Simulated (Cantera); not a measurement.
An adiabatic, constant-pressure homogeneous reactor starts with CH4 : C2H6 : C3H8 : O2 : N2 : H2O = 1 : 0.18 : 0.3 : 1.88 : 7.06 : 1.3 (molar parts), equivalence ratio 2.2, at 1175 K and 38000 Pa. Integrator tolerance rtol = 1e-08.

Model: GRI-Mech 3.0 (53 species, 325 reactions), integrated in Cantera. GRI-Mech 3.0 was tuned for natural gas; its chemistry of propane as a main component is partial and can be far from experiment.

Q: What does this change do: constant volume in place of constant pressure?

A: 
| quantity | before | after |
|---|---|---|
| time of steepest temperature rise | 14.6 ms | 13.3 ms |
| temperature at 0.300 s | 2075 K | 2340 K |
| equilibrium temperature | 2075 K | 2340 K |
| x(CH4) at 0.300 s | 1.80e-11 (gas-phase equilibrium 2.00e-11) | 2.38e-11 (gas-phase equilibrium 2.70e-11) |
| x(C2H6) at 0.300 s | <1e-12 (gas-phase equilibrium <1e-12) | <1e-12 (gas-phase equilibrium <1e-12) |
| x(C3H8) at 0.300 s | <1e-12 (gas-phase equilibrium <1e-12) | <1e-12 (gas-phase equilibrium <1e-12) |
| x(CH2O) at 0.300 s | 3.66e-9 (gas-phase equilibrium 3.66e-9) | 8.81e-9 (gas-phase equilibrium 8.81e-9) |
| x(H2O2) at 0.300 s | 1.87e-10 (gas-phase equilibrium 1.88e-10) | 2.11e-9 (gas-phase equilibrium 2.11e-9) |

Q: What does this change do: initial temperature 1175 to 1773 K?

A: 
```csv
quantity,before,after
time of steepest temperature rise,14.6 ms,71.5 µs
temperature at 0.300 s,2075 K,2518 K
equilibrium temperature,2075 K,2518 K
x(CH4) at 0.300 s,1.80e-11 (gas-phase equilibrium 2.00e-11),1.66e-12 (gas-phase equilibrium 1.88e-12)
x(C2H6) at 0.300 s,<1e-12 (gas-phase equilibrium <1e-12),<1e-12 (gas-phase equilibrium <1e-12)
x(C3H8) at 0.300 s,<1e-12 (gas-phase equilibrium <1e-12),<1e-12 (gas-phase equilibrium <1e-12)
x(CH2O) at 0.300 s,3.66e-9 (gas-phase equilibrium 3.66e-9),3.46e-9 (gas-phase equilibrium 3.46e-9)
x(H2O2) at 0.300 s,1.87e-10 (gas-phase equilibrium 1.88e-10),7.87e-9 (gas-phase equilibrium 7.87e-9)
```
